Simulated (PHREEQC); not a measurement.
Consider water at 20 °C with 0.018 mol/kgw NH3, 5.8e-07 mol/kgw H4SiO4 and 0.027 mol/kgw K2CO3. Closed to the air; pH follows from the charge balance.

All values are PHREEQC results (ion-association model, wateq4f.dat), not measurements.

Problem. Give the saturation index SI = log(IAP/K) of SiO2(a) (SiO2), Quartz (SiO2), Chalcedony (SiO2), before anything precipitates. Which could form?

Solution. SiO2(a) -5.01; Quartz -3.71; Chalcedony -4.15. All of them are undersaturated. (pH 11.31.)

Carbamate, which ammonia and carbonate form, is missing from the database.

A positive SI says that a solid can form, not how fast.
